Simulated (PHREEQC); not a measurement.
Part of a PHREEQC output (ion-association model, wateq4f.dat) (species under 1e-09 mol/kgw left out):

```
Initial solution 1.

-----------------------------Solution composition------------------------------

	Elements           Molality       Moles

	Cs                2.100e-04   2.100e-04
	F                 1.994e-01   1.994e-01
	N(-3)             6.400e-03   6.400e-03
	P                 4.600e-05   4.600e-05
	Si                3.200e-03   3.200e-03

----------------------------Description of solution----------------------------

                                       pH  =   1.990      Charge balance
                                       pe  =   4.000
                        Activity of water  =   0.997
                 Ionic strength (mol/kgw)  =   2.132e-02
                       Mass of water (kg)  =   1.000e+00
                 Total alkalinity (eq/kg)  =  -1.928e-01
                       Temperature (°C)  =  13.00
                  Electrical balance (eq)  =  -7.806e-18
 Percent error, 100*(Cat-|An|)/(Cat+|An|)  =  -0.00
                               Iterations  =  17
                                  Total H  = 1.112182e+02
                                  Total O  = 5.550640e+01

----------------------------Distribution of species----------------------------

                                               Log       Log       Log    mole V
   Species          Molality    Activity  Molality  Activity     Gamma  cm³/mol

   H+              1.151e-02   1.023e-02    -1.939    -1.990    -0.051      0.00
   H2O             5.551e+01   9.972e-01     1.744    -0.001     0.000     18.03
Cs            2.100e-04
   Cs+             2.100e-04   1.827e-04    -3.678    -3.738    -0.061     (0)
F             1.994e-01
   HF              9.446e-02   9.492e-02    -1.025    -1.023     0.002     (0)
   H2F2            3.559e-02   3.577e-02    -1.449    -1.447     0.002     (0)
   F-              8.821e-03   7.637e-03    -2.054    -2.117    -0.063     (0)
   SiF6-2          3.200e-03   1.859e-03    -2.495    -2.731    -0.236     (0)
   HF2-            2.873e-03   2.488e-03    -2.542    -2.604    -0.063     (0)
N(-3)         6.400e-03
   NH4+            6.400e-03   5.568e-03    -2.194    -2.254    -0.061     (0)
P             4.600e-05
   H3PO4           2.440e-05   2.452e-05    -4.613    -4.611     0.002     (0)
   H2PO4-          2.160e-05   1.890e-05    -4.666    -4.724    -0.058     (0)
Si            3.200e-03
   SiF6-2          3.200e-03   1.859e-03    -2.495    -2.731    -0.236     (0)

------------------------------Saturation indices-------------------------------

  Phase               SI** log IAP   log K(286 K,   1 atm)

  Chalcedony       -9.05    -12.75   -3.70  SiO2
  Cristobalite     -8.99    -12.75   -3.76  SiO2
  H2(g)           -11.98    -15.08   -3.10  H2
  H2O(g)           -1.83     -0.00    1.83  H2O
  NH3(g)          -11.91     -9.89    2.02  NH3
  O2(g)           -63.47    -66.26   -2.79  O2
  Quartz           -8.59    -12.75   -4.16  SiO2
  Silicagel        -9.60    -12.75   -3.15  SiO2
  SiO2(a)          -9.94    -12.75   -2.81  SiO2

**For a gas, SI = log10(fugacity). Fugacity = pressure * phi / 1 atm.
  For ideal gases, phi = 1.
```

**Question.** What share of the F does its main species hold, and what mean charge does dissolved F carry?

**Answer.** HF holds 47 % of the F; over all its species the charge per F is -0.09.

This is a speciation only: nothing precipitates in the calculation. wateq4f.dat counts part of the HF as a dimer, H2F2, which phreeqc.dat doesn't know; its constant is uncertain. H3PO4, which wateq4f.dat lacks, is added to it with the constant of phreeqc.dat. Away from 25 °C the constants follow the database's enthalpies or fits; those with neither stay at their 25 °C values. SiF6-2 is the database's only silicon fluoride. Rows of some solids may be left out of the saturation table. The pe isn't typed and stays at its default of 4, so the indices of metals, sulfur and redox gases mean little. Solids whose constants lack an enthalpy keep their 25 °C log K in the table.
